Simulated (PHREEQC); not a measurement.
Part of a PHREEQC output (ion-association model, phreeqc.dat) (species under 1e-09 mol/kgw left out):

```
Initial solution 1.

-----------------------------Solution composition------------------------------

	Elements           Molality       Moles

	Mn(2)             5.700e-02   5.700e-02
	Na                1.480e-01   1.480e-01
	S(6)              1.930e-01   1.930e-01
	Zn                6.200e-02   6.200e-02

----------------------------Description of solution----------------------------

                                       pH  =   5.432      Charge balance
                                       pe  =   4.000
    Specific Conductance (µS/cm,  65°C)  = 31115
                        Density (g/cm³)  =   1.00707
                               Volume (L)  =   1.02191
                        Activity of water  =   0.994
                 Ionic strength (mol/kgw)  =   3.723e-01
                       Mass of water (kg)  =   1.000e+00
                 Total alkalinity (eq/kg)  =  -3.239e-15
                       Temperature (°C)  =  65.00
                  Electrical balance (eq)  =  -2.484e-12
 Percent error, 100*(Cat-|An|)/(Cat+|An|)  =  -0.00
                               Iterations  =   8
                                  Total H  = 1.110125e+02
                                  Total O  = 5.627825e+01

----------------------------Distribution of species----------------------------

                                               Log       Log       Log    mole V
   Species          Molality    Activity  Molality  Activity     Gamma  cm³/mol

   H+              4.859e-06   3.699e-06    -5.313    -5.432    -0.119      0.00
   OH-             5.306e-08   3.377e-08    -7.275    -7.471    -0.196     -2.88
   H2O             5.551e+01   9.939e-01     1.744    -0.003     0.000     18.37
Mn(2)         5.700e-02
   MnSO4           3.422e-02   3.729e-02    -1.466    -1.428     0.037     11.30
   Mn+2            2.278e-02   5.660e-03    -1.643    -2.247    -0.605    -17.14
   MnOH+           1.017e-06   6.930e-07    -5.993    -6.159    -0.166     (0)
Na            1.480e-01
   Na+             1.321e-01   9.287e-02    -0.879    -1.032    -0.153      0.47
   NaSO4-          1.590e-02   1.100e-02    -1.798    -1.958    -0.160     17.07
S(6)          1.930e-01
   SO4-2           9.062e-02   1.890e-02    -1.043    -1.723    -0.681     19.04
   MnSO4           3.422e-02   3.729e-02    -1.466    -1.428     0.037     11.30
   ZnSO4           2.621e-02   2.855e-02    -1.582    -1.544     0.037     17.64
   NaSO4-          1.590e-02   1.100e-02    -1.798    -1.958    -0.160     17.07
   Zn(SO4)2-2      1.301e-02   3.344e-03    -1.886    -2.476    -0.590     10.75
   HSO4-           2.572e-05   1.832e-05    -4.590    -4.737    -0.147     42.13
Zn            6.200e-02
   ZnSO4           2.621e-02   2.855e-02    -1.582    -1.544     0.037     17.64
   Zn+2            2.275e-02   4.912e-03    -1.643    -2.309    -0.666    -26.07
   Zn(SO4)2-2      1.301e-02   3.344e-03    -1.886    -2.476    -0.590     10.75
   ZnOH+           2.951e-05   2.101e-05    -4.530    -4.678    -0.147     (0)
   Zn(OH)2         4.099e-09   4.466e-09    -8.387    -8.350     0.037     (0)

------------------------------Saturation indices-------------------------------

  Phase               SI** log IAP   log K(338 K,   1 atm)

  H2(g)           -19.03    -22.17   -3.14  H2
  H2O(g)           -0.61     -0.00    0.61  H2O
  Hausmannite      -7.60     44.70   52.30  Mn3O4
  Manganite        -7.30     18.04   25.34  MnOOH
  O2(g)           -33.59    -36.67   -3.08  O2
  Pyrochroite      -6.59      8.61   15.20  Mn(OH)2
  Pyrolusite       -8.26     27.47   35.73  MnO2:H2O
  Zn(OH)2(e)       -2.95      8.55   11.50  Zn(OH)2

**For a gas, SI = log10(fugacity). Fugacity = pressure * phi / 1 atm.
  For ideal gases, phi = 1.
```

Question: What share of the Na does its main species hold, and what mean charge does dissolved Na carry?

Answer: Na+ holds 89 % of the Na; over all its species the charge per Na is 0.79.

Precipitation was switched off in this run. Complexes and solids missing from the database can't appear. At this temperature some constants are extrapolated from 25 °C, and those without enthalpy data are left unchanged. Rows of some solids may be left out of the saturation table. The pe isn't typed and stays at its default of 4, so the indices of metals, sulfur and redox gases mean little. The printed conductance leaves out ions that have no diffusion coefficient in the database. Solids whose constants lack an enthalpy keep their 25 °C log K in the table.
